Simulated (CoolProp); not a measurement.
A single-stage vapour-compression cycle with the fluid: evaporating at 262.15 K (dew point), condensing at 295.15 K (bubble point), superheat 5 K, subcooling 5 K, compressor efficiency 0.65, no pressure losses. The same conditions are run with several fluids, on thermodynamics alone (safety and materials aside).

Model: reference Helmholtz-energy equation of state of each fluid (1-butene: Lemmon 2005; n-butane: Bücker 2006; chloromethane (R40): Thol 2014; R1336mzz(Z): McLinden 2020; isopentane: Lemmon 2006; CH2F2 (R32): Tillner-Roth 1997), in CoolProp.

```
fluid                cooling COP  pressure ratio  discharge temperature (K)  refrigerating effect (kJ/kg)  volumetric capacity (kJ/m³)
-------------------  -----------  --------------  -------------------------  ----------------------------  ---------------------------
1-butene                    4.74            3.22                      318.6                           342                          752
n-butane                    4.74            3.32                      313.0                           338                          607
chloromethane (R40)         4.63            3.06                      365.9                           374                         1540
R1336mzz(Z)           (withheld)            4.62                 (withheld)                           155                          164
isopentane                  4.76      (withheld)                      310.3                           318                   (withheld)
CH2F2 (R32)                 4.44            2.77                      349.1                           288                         4280
```

Fill in the missing entries.


- R1336mzz(Z), cooling COP: 4.73
- R1336mzz(Z), discharge temperature (K): 308.9
- isopentane, pressure ratio: 3.93
- isopentane, volumetric capacity (kJ/m³): 220
